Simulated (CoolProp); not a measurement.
The fluid at 298.15 K and 6.34 MPa flows at 5.8 m/s in a round tube of 25 mm bore and 45 µm roughness, fully developed (64/Re and Nu = 3.66 if laminar; Colebrook and Gnielinski if turbulent). The same conditions are run with several fluids, on thermodynamics alone (safety and materials aside).

Model: reference Helmholtz-energy equation of state of each fluid (sulfur hexafluoride: Guder 2009; R142b: Lemmon 2006; n-dodecane: Lemmon 2004; o-xylene: Zhou 2012; R236FA: Pan 2012), in CoolProp.

**Question.** Rank sulfur hexafluoride, R142b, n-dodecane, o-xylene, R236FA by Reynolds number, highest first.

**Answer.** sulfur hexafluoride (1430000), R142b (657000), R236FA (630000), o-xylene (160000), n-dodecane (74100)

```csv
fluid,Darcy friction factor,pressure drop (Pa/m),heat-transfer coefficient (W/(m² K)),mass flow (kg/h)
sulfur hexafluoride,0.0229,22500,16000,14900
R142b,0.0231,17600,12300,11600
n-dodecane,0.0251,12700,4850,7690
o-xylene,0.0240,14200,7310,9020
R236FA,0.0231,21600,12100,14200
```

Transport values come from each fluid's own correlations; those of R142b, R236FA are estimates that may be off by 10 % or more.
